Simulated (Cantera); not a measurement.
A freely propagating, adiabatic, planar premixed flame of 5.27 % C₂H₆, 19.8 % O₂, 74.9 % N₂, unburnt at 350 K and 7500 Torr; mixture-averaged transport, grid criteria slope 0.08 and curve 0.16, no radiation.

Computed with Cantera and GRI-Mech 3.0 (53 species, 325 reactions). Burning velocities carry a grid error of a few per cent, more on coarse grids.

**Question.** Predict: laminar burning velocity; thermal thickness; peak x(CH₃); peak x(C₂H₂); peak x(H₂).

**Answer.** 
| Property | Result |
|---|---|
| laminar burning velocity | 26.0 cm/s |
| thermal thickness | 0.0651 mm |
| peak x(CH₃) | 0.000823 |
| peak x(C₂H₂) | 0.000712 |
| peak x(H₂) | 0.00904 |
